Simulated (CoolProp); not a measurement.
The fluid at 293.15 K and 0.69 MPa is throttled through a valve to 0.282 MPa with no heat exchange. The same conditions are run with several fluids, on thermodynamics alone (safety and materials aside).

Values from CoolProp's reference Helmholtz-energy equation of state of each fluid (propylene: Lemmon 2013; ethylene: Smukala 2000; R1123: Akasaka 2020; nitrogen: Span 2000; normal hydrogen: Leachman 2009).

| fluid | temperature change (K) | final density (kg/m³) |
|---|---|---|
| propylene | -8.3 | 5.26 |
| ethylene | -4.5 | 3.36 |
| R1123 | -6.1 | 10.1 |
| nitrogen | -0.9 | 3.25 |
| normal hydrogen | +0.1 | 0.233 |
